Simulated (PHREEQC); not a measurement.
Na2CO3 is added in steps, without added water, to 1 kg of water holding 0.0026 mol HF, 0.00021 mol NH4F, 0.00017 mol H4SiO4 and 0.00025 mol H3PO4, at 25 °C. Oxygen alone is held at its pressure in air (log pO2 = -0.68). The system is closed to CO2. Precipitation was switched off in this run.

Base run: PHREEQC, ion-association model, wateq4f.dat. Each further column changes one thing. The table gives HPO4-2 (mol/kgw).

```json
[
 {"Na2CO3 added (mol)": "0", "base": "1.46e-8", "metal-ligand complexes left out": "1.46e-8", "all activity coefficients set to 1": "1.26e-8", "Debye-Hückel limiting law": "1.47e-8", "Davies equation for every ion": "1.46e-8"},
 {"Na2CO3 added (mol)": "0.00054", "base": "3.47e-8", "metal-ligand complexes left out": "3.48e-8", "all activity coefficients set to 1": "3.02e-8", "Debye-Hückel limiting law": "3.52e-8", "Davies equation for every ion": "3.49e-8"},
 {"Na2CO3 added (mol)": "0.00099", "base": "9.27e-8", "metal-ligand complexes left out": "9.28e-8", "all activity coefficients set to 1": "8.07e-8", "Debye-Hückel limiting law": "9.40e-8", "Davies equation for every ion": "9.31e-8"},
 {"Na2CO3 added (mol)": "0.00153", "base": "6.38e-6", "metal-ligand complexes left out": "6.39e-6", "all activity coefficients set to 1": "5.67e-6", "Debye-Hückel limiting law": "6.45e-6", "Davies equation for every ion": "6.39e-6"},
 {"Na2CO3 added (mol)": "0.00207", "base": "4.84e-5", "metal-ligand complexes left out": "4.86e-5", "all activity coefficients set to 1": "4.35e-5", "Debye-Hückel limiting law": "4.90e-5", "Davies equation for every ion": "4.85e-5"},
 {"Na2CO3 added (mol)": "0.00261", "base": "0.000124", "metal-ligand complexes left out": "0.000125", "all activity coefficients set to 1": "0.000116", "Debye-Hückel limiting law": "0.000125", "Davies equation for every ion": "0.000124"},
 {"Na2CO3 added (mol)": "0.00306", "base": "0.000224", "metal-ligand complexes left out": "0.000226", "all activity coefficients set to 1": "0.000220", "Debye-Hückel limiting law": "0.000224", "Davies equation for every ion": "0.000224"},
 {"Na2CO3 added (mol)": "0.0036", "base": "0.000246", "metal-ligand complexes left out": "0.000248", "all activity coefficients set to 1": "0.000244", "Debye-Hückel limiting law": "0.000246", "Davies equation for every ion": "0.000246"}
]
```

H3PO4, which wateq4f.dat lacks, is added to it with the constant of phreeqc.dat. SiF6-2 is the database's only silicon fluoride.
